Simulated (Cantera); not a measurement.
Input (Python, Cantera) and output of one run.

```python
import numpy as np
import cantera as ct

gas_names = """
    CO NO2 AL
""".split()
cond_names = """
    ALN(s) C(gr)
""".split()


# ... load() reads the species with a 1 bar reference pressure and builds the phases ...
species = {s.name: s for s in load("nasa_gas.yaml", gas_names) + load("nasa_condensed.yaml", cond_names)}
# Each term lists the table entries of one substance; the one whose range holds T is used.
reactions = {
    '2 CO(g) + AlN = NO2(g) + Al(g) + 2 C':
        [(-2, ['CO']), (-1, ['ALN(s)']), (1, ['NO2']), (1, ['AL']), (2, ['C(gr)'])],
}


def pick(names, T):
    return next(species[n] for n in names if species[n].thermo.min_temp <= T <= species[n].thermo.max_temp)


results = []
for label, terms in reactions.items():
    print(label)
    print("     T/K   dH/kJ  dS/(J/K)   dG/kJ   log10 K")
    for T in [1425, 1525, 1625, 1725, 1825, 1925, 2025, 2125]:
        used = [(nu, pick(names, T)) for nu, names in terms]
        dH = sum(nu * s.thermo.h(T) for nu, s in used) / 1e6
        dS = sum(nu * s.thermo.s(T) for nu, s in used) / 1e3
        dG = dH - T * dS / 1e3
        logK = -dG * 1e6 / (ct.gas_constant * T * np.log(10))
        results.append((label, T, dH, dS, dG, logK, [s.name for _, s in used]))
        print(f"{T:8g} {dH:8.1f} {dS:8.1f} {dG:8.1f} {logK:8.2f}")
```

Output:

```
2 CO(g) + AlN = NO2(g) + Al(g) + 2 C
     T/K   dH/kJ  dS/(J/K)   dG/kJ   log10 K
    1425    901.7     -4.6    908.2   -33.29
    1525    902.1     -4.3    908.7   -31.12
    1625    902.5     -4.1    909.1   -29.22
    1725    902.9     -3.8    909.5   -27.54
    1825    903.4     -3.5    909.8   -26.04
    1925    903.9     -3.2    910.2   -24.70
    2025    904.5     -3.0    910.5   -23.49
    2125    905.1     -2.7    910.8   -22.39
```

Standard-state values (1 bar) from the NASA 1993 polynomials, evaluated with Cantera. Condensed species are held in their standard states even where they would react or evaporate.
